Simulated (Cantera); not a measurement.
# Ignition delay

Mixture: C₂H₄ : O₂ : N₂ = 1 : 3.85 : 14.5 (molar parts), equivalence ratio 0.78, at 0.350 bar, adiabatic and at constant pressure. Ignition delay is the time to a rise of 400 K.

Computed with Cantera and GRI-Mech 3.0 (53 species, 325 reactions). GRI-Mech 3.0 was tuned for natural gas; its chemistry of ethylene as a main component is partial and can be far from experiment. Where the delays flatten at high temperature, the 400 K rule measures the pace of heat release, not the induction time.

```
T0 (K)  delay (ms)
------  ----------
1225         0.437
1275         0.295
1325         0.215
1375         0.164
1425         0.129
1475         0.104
1525        0.0860
1575        0.0720
1625        0.0611
```

```json
{
  "apparent activation energy between 1525 and 1625 K": "71 kJ/mol"
}
```
